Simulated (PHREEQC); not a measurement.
Make-up at 20 °C: 3 mmol/kgw CuSO4, 87 mmol/kgw CaCl2, 0.032 mmol/kgw HCl and 0.29 mmol/kgw Na2SO4. Closed to the air; pH follows from the charge balance.

Computed with PHREEQC (ion-association model, wateq4f.dat).

Give the saturation index SI = log(IAP/K) of Tenorite (CuO), Gypsum (CaSO4:2H2O), before anything precipitates. Which could form?

Tenorite -1.69; Gypsum -0.43. All of them are undersaturated. (pH 4.61.)

A positive SI says that a solid can form, not how fast.
